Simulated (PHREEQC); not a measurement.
PHREEQC input (ion-association model, wateq4f.dat):

```
SOLUTION 1
  temp 20
  units mol/kgw
  pH 7 charge
  F 0.9606
  N(-3) 0.4802
  Si 0.0001
  S(6) 0.016
END
```

Output (species under 1e-12 mol/kgw left out):

```
Initial solution 1.

-----------------------------Solution composition------------------------------

	Elements           Molality       Moles

	F                 9.606e-01   9.606e-01
	N(-3)             4.802e-01   4.802e-01
	S(6)              1.600e-02   1.600e-02
	Si                1.000e-04   1.000e-04

----------------------------Description of solution----------------------------

                                       pH  =   3.128      Charge balance
                                       pe  =   4.000
                        Activity of water  =   0.980
                 Ionic strength (mol/kgw)  =   4.788e-01
                       Mass of water (kg)  =   1.000e+00
                 Total alkalinity (eq/kg)  =  -5.124e-01
                       Temperature (°C)  =  20.00
                  Electrical balance (eq)  =  -4.728e-10
 Percent error, 100*(Cat-|An|)/(Cat+|An|)  =  -0.00
                               Iterations  =   9
                                  Total H  = 1.134452e+02
                                  Total O  = 5.557022e+01

----------------------------Distribution of species----------------------------

                                               Log       Log       Log    mole V
   Species          Molality    Activity  Molality  Activity     Gamma  cm³/mol

   H+              9.700e-04   7.442e-04    -3.013    -3.128    -0.115      0.00
   OH-             1.401e-11   8.939e-12   -10.854   -11.049    -0.195     (0)
   H2O             5.551e+01   9.799e-01     1.744    -0.009     0.000     18.05
F             9.606e-01
   F-              2.719e-01   1.735e-01    -0.566    -0.761    -0.195     (0)
   HF2-            1.772e-01   1.131e-01    -0.752    -0.947    -0.195     (0)
   HF              1.586e-01   1.771e-01    -0.800    -0.752     0.048     (0)
   H2F2            8.752e-02   9.772e-02    -1.058    -1.010     0.048     (0)
   SiF6-2          1.000e-04   2.208e-05    -4.000    -4.656    -0.656     (0)
N(-3)         4.802e-01
   NH4+            4.710e-01   3.458e-01    -0.327    -0.461    -0.134     (0)
   NH4SO4-         9.178e-03   6.292e-03    -2.037    -2.201    -0.164     (0)
   NH3             1.849e-07   1.849e-07    -6.733    -6.733     0.000     (0)
S(6)          1.600e-02
   NH4SO4-         9.178e-03   6.292e-03    -2.037    -2.201    -0.164     (0)
   SO4-2           6.685e-03   1.412e-03    -2.175    -2.850    -0.675     (0)
   HSO4-           1.368e-04   9.183e-05    -3.864    -4.037    -0.173     (0)
Si            1.000e-04
   SiF6-2          1.000e-04   2.208e-05    -4.000    -4.656    -0.656     (0)

------------------------------Saturation indices-------------------------------

  Phase               SI** log IAP   log K(293 K,   1 atm)

  Chalcedony      -14.37    -17.98   -3.61  SiO2
  Cristobalite    -14.32    -17.98   -3.66  SiO2
  H2(g)           -14.26    -17.38   -3.13  H2
  H2O(g)           -1.65     -0.01    1.64  H2O
  NH3(g)           -8.61     -6.73    1.87  NH3
  O2(g)           -56.42    -59.27   -2.85  O2
  Quartz          -13.92    -17.98   -4.06  SiO2
  Silicagel       -14.91    -17.98   -3.07  SiO2
  SiO2(a)         -15.23    -17.98   -2.75  SiO2

**For a gas, SI = log10(fugacity). Fugacity = pressure * phi / 1 atm.
  For ideal gases, phi = 1.
```

This is a speciation only: nothing precipitates in the calculation. Species that the database lacks are ignored. wateq4f.dat counts part of the HF as a dimer, H2F2, which phreeqc.dat doesn't know; its constant is uncertain. SiF6-2 is the database's only silicon fluoride. Rows of some solids may be left out of the saturation table. The pe isn't typed and stays at its default of 4, so the indices of metals, sulfur and redox gases mean little.
